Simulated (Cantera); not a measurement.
Predominance diagram of Cu at 825 K against the partial pressures of O2 and H2O (log10, bar). Source: NASA polynomial tables (part measured, part estimated), evaluated in Cantera. Candidates: Cu(s), CuO(s), Cu(OH)2(s), Cu2O(s). Only these pure phases compete in this equilibrium. 

```
log p(H2O) \ log p(O2)
        columns: -18, -17.2, -16.4, -15.5, -14.7, -13.9, -13.1, -12.3, -11.5, -10.6, -9.8, -9, -8.2, -7.4, -6.5, -5.7, -4.9, -4.1, -3.3, -2.5, -1.6, -0.8, 0
      0  A A A A A A B B B B B B B B C C C C C C C C C
   -2.5  A A A A A A B B B B B B B B C C C C C C C C C
     -5  A A A A A A B B B B B B B B C C C C C C C C C
   -7.5  A A A A A A B B B B B B B B C C C C C C C C C
    -10  A A A A A A B B B B B B B B C C C C C C C C C
  -12.5  A A A A A A B B B B B B B B C C C C C C C C C
    -15  A A A A A A B B B B B B B B C C C C C C C C C
  -17.5  A A A A A A B B B B B B B B C C C C C C C C C
    -20  A A A A A A B B B B B B B B C C C C C C C C C
```

A: Cu(s); B: Cu2O(s); C: CuO(s).
